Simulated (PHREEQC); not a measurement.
Dissolve 0.00092 mol CuCl2, 3e-06 mol Na2B4O7 and 1.5e-05 mol H3AsO4 per kg of water at 25 °C. It is in equilibrium with CO2 at log p = -2 (atm). Otherwise closed; pH follows from the charge balance.

All values are PHREEQC results (ion-association model, wateq4f.dat), not measurements.

This is a speciation only: nothing precipitates in the calculation.

Problem. Predict the pH.

Solution. pH 4.70.

Problem. In which forms is C present?

Solution. CO2 97 %, HCO3- 2.3 %, CuHCO3+ 0.8 % of the C.

Complexes and solids missing from the database can't appear. The database has no arsenate complexes of Cu.
